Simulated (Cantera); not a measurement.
Charge: 1 mol c-C₄F₈, 0.095 mol F₂, at 1102 °C and 0.00600 bar.

These are equilibrium values from Cantera (NASA tables, ideal gas, pure condensed phases), not measurements of a reactor. Candidate condensed phases: C; 13 gas species. The feed counts by its element totals alone. Gases not in the tables: C₂F₆ and larger saturated fluorocarbons. Kinetics and transport are ignored.

Base state: CF₄ 1.000, CF₂ 7.18e-5, CF₃ 2.15e-5 (mole fractions); condensed: C(graphite).

Question: What changes in the equilibrium state with this change: temperature from 1102 °C to 2925 °C?

Answer: 
| species | before | after |
|---|---|---|
| F | 9.11e-6 | 0.776 |
| C₃ | <1e-9 | 0.0896 |
| CF | <1e-9 | 0.0818 |
| CF₄ | 1.000 | 1.13e-8 |
| C | <1e-9 | 0.0307 |
| C₂ | <1e-9 | 0.0153 |
| C₅ | <1e-9 | 0.00111 |
| C₄ | <1e-9 | 0.000320 |
| C(graphite), mol | 1.95 | 0 |

Question: What changes in the equilibrium state with this change: c-C₄F₈ replaced by CHF₃?

Answer: 
```tsv
species	before	after
HF	0	0.646
CF₄	1.000	0.354
CF₂	7.18e-5	4.27e-5
CF₃	2.15e-5	9.88e-6
C(graphite), mol	1.95	0.452
```
Further candidate phases: C₆H₆, C₇H₈, C₈H₁₈.
